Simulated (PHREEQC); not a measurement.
PHREEQC input (ion-association model, phreeqc.dat):

```
SOLUTION 1
  temp 75
  units mol/kgw
  pH 7 charge
  Cl 0.27
  S(6) 0.00201
  Zn 0.00061
  Mg 0.0014
END
```

Output:

```
Initial solution 1.

-----------------------------Solution composition------------------------------

	Elements           Molality       Moles

	Cl                2.700e-01   2.700e-01
	Mg                1.400e-03   1.400e-03
	S(6)              2.010e-03   2.010e-03
	Zn                6.100e-04   6.100e-04

----------------------------Description of solution----------------------------

                                       pH  =   0.686      Charge balance
                                       pe  =   4.000
    Specific Conductance (µS/cm,  75°C)  = 201245
                        Density (g/cm³)  =   0.97994
                               Volume (L)  =   1.03079
                        Activity of water  =   0.991
                 Ionic strength (mol/kgw)  =   2.734e-01
                       Mass of water (kg)  =   1.000e+00
                 Total alkalinity (eq/kg)  =  -2.700e-01
                       Temperature (°C)  =  75.00
                  Electrical balance (eq)  =  -4.096e-14
 Percent error, 100*(Cat-|An|)/(Cat+|An|)  =  -0.00
                               Iterations  =   9
                                  Total H  = 1.112824e+02
                                  Total O  = 5.551426e+01

----------------------------Distribution of species----------------------------

                                               Log       Log       Log    mole V
   Species          Molality    Activity  Molality  Activity     Gamma  cm³/mol

   H+              2.681e-01   2.061e-01    -0.572    -0.686    -0.114      0.00
   OH-             1.502e-12   9.865e-13   -11.823   -12.006    -0.183     -3.39
   H2O             5.551e+01   9.908e-01     1.744    -0.004     0.000     18.48
Cl            2.700e-01
   Cl-             2.696e-01   1.800e-01    -0.569    -0.745    -0.175     18.28
   ZnCl+           2.889e-04   1.940e-04    -3.539    -3.712    -0.173     13.36
   ZnCl2           4.078e-05   4.343e-05    -4.390    -4.362     0.027     45.04
   ZnCl3-          1.690e-05   1.134e-05    -4.772    -4.945    -0.173     17.44
   ZnCl4-2         6.093e-06   1.437e-06    -5.215    -5.843    -0.627    151.52
   ZnOHCl          1.630e-12   1.736e-12   -11.788   -11.761     0.027     (0)
H(0)          3.689e-13
   H2              1.844e-13   1.964e-13   -12.734   -12.707     0.027     28.58
Mg            1.400e-03
   Mg+2            1.395e-03   3.980e-04    -2.855    -3.400    -0.545    -22.36
   MgSO4           5.066e-06   5.395e-06    -5.295    -5.268     0.027      6.94
   MgOH+           4.555e-13   3.318e-13   -12.342   -12.479    -0.138     (0)
O(0)          0.000e+00
   O2              0.000e+00   0.000e+00   -53.183   -53.156     0.027     32.99
S(6)          2.010e-03
   HSO4-           1.921e-03   1.368e-03    -2.716    -2.864    -0.148     42.04
   SO4-2           8.348e-05   1.919e-05    -4.078    -4.717    -0.638     18.33
   MgSO4           5.066e-06   5.395e-06    -5.295    -5.268     0.027      6.94
   ZnSO4           3.559e-07   3.791e-07    -6.449    -6.421     0.027     17.05
   Zn(SO4)2-2      1.655e-10   4.253e-11    -9.781   -10.371    -0.590     13.25
Zn            6.100e-04
   ZnCl+           2.889e-04   1.940e-04    -3.539    -3.712    -0.173     13.36
   Zn+2            2.569e-04   6.058e-05    -3.590    -4.218    -0.627    -26.70
   ZnCl2           4.078e-05   4.343e-05    -4.390    -4.362     0.027     45.04
   ZnCl3-          1.690e-05   1.134e-05    -4.772    -4.945    -0.173     17.44
   ZnCl4-2         6.093e-06   1.437e-06    -5.215    -5.843    -0.627    151.52
   ZnSO4           3.559e-07   3.791e-07    -6.449    -6.421     0.027     17.05
   Zn(SO4)2-2      1.655e-10   4.253e-11    -9.781   -10.371    -0.590     13.25
   ZnOH+           1.154e-11   8.218e-12   -10.938   -11.085    -0.148     (0)
   ZnOHCl          1.630e-12   1.736e-12   -11.788   -11.761     0.027     (0)
   Zn(OH)2         1.654e-20   1.762e-20   -19.781   -19.754     0.027     (0)
   Zn(OH)3-        3.761e-31   2.678e-31   -30.425   -30.572    -0.148     (0)
   Zn(OH)4-2       0.000e+00   0.000e+00   -42.100   -42.690    -0.590     (0)

------------------------------Saturation indices-------------------------------

  Phase               SI** log IAP   log K(348 K,   1 atm)

  H2(g)            -9.57    -12.71   -3.13  H2
  H2O(g)           -0.43     -0.00    0.42  H2O
  O2(g)           -50.06    -53.16   -3.10  O2
  Zn(OH)2(e)      -14.35     -2.85   11.50  Zn(OH)2

**For a gas, SI = log10(fugacity). Fugacity = pressure * phi / 1 atm.
  For ideal gases, phi = 1.
```

This is a speciation only: nothing precipitates in the calculation. Species that the database lacks are ignored. Constants without temperature data keep their 25 °C values here. Rows of some solids may be left out of the saturation table. The pe isn't typed and stays at its default of 4, so the indices of metals, sulfur and redox gases mean little. Solids whose constants lack an enthalpy keep their 25 °C log K in the table.
